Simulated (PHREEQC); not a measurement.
Part of a PHREEQC output (ion-association model, phreeqc.dat) (species under 1e-09 mol/kgw left out):

```
Initial solution 1.

-----------------------------Solution composition------------------------------

	Elements           Molality       Moles

	Cl                1.080e-03   1.080e-03
	K                 8.250e-03   8.250e-03
	N(5)              8.250e-03   8.250e-03
	Pb                5.400e-04   5.400e-04

----------------------------Description of solution----------------------------

                                       pH  =   5.593      Charge balance
                                       pe  =   4.000
    Specific Conductance (µS/cm,  20°C)  = 1110
                        Density (g/cm³)  =   0.99886
                               Volume (L)  =   1.00212
                        Activity of water  =   1.000
                 Ionic strength (mol/kgw)  =   9.765e-03
                       Mass of water (kg)  =   1.000e+00
                 Total alkalinity (eq/kg)  =   7.119e-17
                       Temperature (°C)  =  20.00
                  Electrical balance (eq)  =   1.545e-15
 Percent error, 100*(Cat-|An|)/(Cat+|An|)  =   0.00
                               Iterations  =   6
                                  Total H  = 1.110124e+02
                                  Total O  = 5.553097e+01

----------------------------Distribution of species----------------------------

                                               Log       Log       Log    mole V
   Species          Molality    Activity  Molality  Activity     Gamma  cm³/mol

   H+              2.788e-06   2.551e-06    -5.555    -5.593    -0.039      0.00
   OH-             2.975e-09   2.683e-09    -8.526    -8.571    -0.045     -4.26
   H2O             5.551e+01   9.997e-01     1.744    -0.000     0.000     18.05
Cl            1.080e-03
   Cl-             1.068e-03   9.637e-04    -2.971    -3.016    -0.045     17.97
   PbCl+           1.212e-05   1.096e-05    -4.916    -4.960    -0.044      7.80
   PbCl2           1.836e-08   1.840e-08    -7.736    -7.735     0.001     34.54
K             8.250e-03
   K+              8.250e-03   7.442e-03    -2.084    -2.128    -0.045      8.89
N(5)          8.250e-03
   NO3-            8.211e-03   7.393e-03    -2.086    -2.131    -0.046     29.04
   PbNO3+          3.920e-05   3.543e-05    -4.407    -4.451    -0.044     (0)
Pb            5.400e-04
   Pb+2            4.858e-04   3.239e-04    -3.314    -3.490    -0.176    -15.29
   PbNO3+          3.920e-05   3.543e-05    -4.407    -4.451    -0.044     (0)
   PbCl+           1.212e-05   1.096e-05    -4.916    -4.960    -0.044      7.80
   PbOH+           2.740e-06   2.476e-06    -5.562    -5.606    -0.044     (0)
   Pb2OH+3         4.469e-08   1.796e-08    -7.350    -7.746    -0.396     (0)
   PbCl2           1.836e-08   1.840e-08    -7.736    -7.735     0.001     34.54

------------------------------Saturation indices-------------------------------

  Phase               SI** log IAP   log K(293 K,   1 atm)

  H2(g)           -19.23    -22.31   -3.09  H2
  H2O(g)           -1.63     -0.00    1.63  H2O
  O2(g)           -46.54    -49.39   -2.85  O2
  Pb(OH)2          -0.63      7.70    8.32  Pb(OH)2
  Sylvite          -6.02     -5.14    0.87  KCl

**For a gas, SI = log10(fugacity). Fugacity = pressure * phi / 1 atm.
  For ideal gases, phi = 1.
```

**Question.** What share of the Pb does its main species hold, and what mean charge does dissolved Pb carry?

**Answer.** Pb+2 holds 90 % of the Pb; over all its species the charge per Pb is 1.90.

Precipitation was switched off in this run. Species that the database lacks are ignored. Rows of some solids may be left out of the saturation table. The pe isn't typed and stays at its default of 4, so the indices of metals, sulfur and redox gases mean little.
